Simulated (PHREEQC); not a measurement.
Part of a PHREEQC output (ion-association model, phreeqc.dat) (species under 1e-09 mol/kgw left out):

```
Initial solution 1.

-----------------------------Solution composition------------------------------

	Elements           Molality       Moles

	Cd                2.300e-01   2.300e-01
	Cl                6.914e-01   6.914e-01
	K                 1.400e-03   1.400e-03

----------------------------Description of solution----------------------------

                                       pH  =   0.750      Charge balance
                                       pe  =   4.000
    Specific Conductance (µS/cm,  25°C)  = 80001
                        Density (g/cm³)  =   1.03654
                               Volume (L)  =   1.01362
                        Activity of water  =   0.986
                 Ionic strength (mol/kgw)  =   3.907e-01
                       Mass of water (kg)  =   1.000e+00
                 Total alkalinity (eq/kg)  =  -2.300e-01
                       Temperature (°C)  =  25.00
                  Electrical balance (eq)  =   1.116e-11
 Percent error, 100*(Cat-|An|)/(Cat+|An|)  =   0.00
                               Iterations  =   8
                                  Total H  = 1.112424e+02
                                  Total O  = 5.550622e+01

----------------------------Distribution of species----------------------------

                                               Log       Log       Log    mole V
   Species          Molality    Activity  Molality  Activity     Gamma  cm³/mol

   H+              2.300e-01   1.777e-01    -0.638    -0.750    -0.112      0.00
   H2O             5.551e+01   9.860e-01     1.744    -0.006     0.000     18.07
Cd            2.300e-01
   CdCl+           1.192e-01   8.706e-02    -0.924    -1.060    -0.136      9.13
   CdCl2           7.947e-02   8.695e-02    -1.100    -1.061     0.039     23.14
   CdCl3-          1.799e-02   1.314e-02    -1.745    -1.881    -0.136     69.88
   Cd+2            1.336e-02   3.805e-03    -1.874    -2.420    -0.546    -17.70
Cl            6.914e-01
   Cl-             3.593e-01   2.396e-01    -0.445    -0.621    -0.176     18.62
   CdCl+           1.192e-01   8.706e-02    -0.924    -1.060    -0.136      9.13
   CdCl2           7.947e-02   8.695e-02    -1.100    -1.061     0.039     23.14
   CdCl3-          1.799e-02   1.314e-02    -1.745    -1.881    -0.136     69.88
K             1.400e-03
   K+              1.400e-03   9.258e-04    -2.854    -3.034    -0.180      9.49

------------------------------Saturation indices-------------------------------

  Phase               SI** log IAP   log K(298 K,   1 atm)

  Cd(OH)2         -14.58     -0.93   13.65  Cd(OH)2
  H2(g)            -9.55    -12.65   -3.10  H2
  H2O(g)           -1.51     -0.01    1.50  H2O
  O2(g)           -64.20    -67.09   -2.89  O2
  Sylvite          -4.55     -3.65    0.90  KCl

**For a gas, SI = log10(fugacity). Fugacity = pressure * phi / 1 atm.
  For ideal gases, phi = 1.
```

Q: What share of the Cd does its main species hold, and what mean charge does dissolved Cd carry?

A: CdCl+ holds 52 % of the Cd; over all its species the charge per Cd is 0.56.

This is a speciation only: nothing precipitates in the calculation. Rows of some solids may be left out of the saturation table. The pe isn't typed and stays at its default of 4, so the indices of metals, sulfur and redox gases mean little. The printed conductance leaves out ions that have no diffusion coefficient in the database.
